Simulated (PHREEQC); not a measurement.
PHREEQC input (ion-association model, wateq4f.dat):

```
SOLUTION 1
  temp 15
  units mmol/kgw
  pH 7 charge
  F 2.24
  K 0.94
  Cl 14
END
```

Output:

```
Initial solution 1.

-----------------------------Solution composition------------------------------

	Elements           Molality       Moles

	Cl                1.400e-02   1.400e-02
	F                 2.240e-03   2.240e-03
	K                 9.400e-04   9.400e-04

----------------------------Description of solution----------------------------

                                       pH  =   1.923      Charge balance
                                       pe  =   4.000
                        Activity of water  =   0.999
                 Ionic strength (mol/kgw)  =   1.416e-02
                       Mass of water (kg)  =   1.000e+00
                 Total alkalinity (eq/kg)  =  -1.530e-02
                       Temperature (°C)  =  15.00
                  Electrical balance (eq)  =   3.297e-12
 Percent error, 100*(Cat-|An|)/(Cat+|An|)  =   0.00
                               Iterations  =   9
                                  Total H  = 1.110277e+02
                                  Total O  = 5.550622e+01

----------------------------Distribution of species----------------------------

                                               Log       Log       Log    mole V
   Species          Molality    Activity  Molality  Activity     Gamma  cm³/mol

   H+              1.322e-02   1.194e-02    -1.879    -1.923    -0.044      0.00
   OH-             4.260e-13   3.774e-13   -12.371   -12.423    -0.053     (0)
   H2O             5.551e+01   9.995e-01     1.744    -0.000     0.000     18.03
Cl            1.400e-02
   Cl-             1.400e-02   1.241e-02    -1.854    -1.906    -0.052     (0)
F             2.240e-03
   HF              2.052e-03   2.058e-03    -2.688    -2.686     0.001     (0)
   F-              1.548e-04   1.371e-04    -3.810    -3.863    -0.053     (0)
   H2F2            1.565e-05   1.571e-05    -4.805    -4.804     0.001     (0)
   HF2-            1.117e-06   9.895e-07    -5.952    -6.005    -0.053     (0)
H(0)          2.229e-15
   H2              1.115e-15   1.118e-15   -14.953   -14.951     0.001     (0)
K             9.400e-04
   K+              9.400e-04   8.333e-04    -3.027    -3.079    -0.052     (0)
O(0)          0.000e+00
   O2              0.000e+00   0.000e+00   -65.818   -65.817     0.001     (0)

------------------------------Saturation indices-------------------------------

  Phase               SI** log IAP   log K(288 K,   1 atm)

  H2(g)           -11.85    -14.95   -3.11  H2
  H2O(g)           -1.78     -0.00    1.78  H2O
  O2(g)           -63.00    -65.82   -2.81  O2

**For a gas, SI = log10(fugacity). Fugacity = pressure * phi / 1 atm.
  For ideal gases, phi = 1.
```

Precipitation was switched off in this run. Rows of some solids may be left out of the saturation table. The pe isn't typed and stays at its default of 4, so the indices of metals, sulfur and redox gases mean little. Solids whose constants lack an enthalpy keep their 25 °C log K in the table.
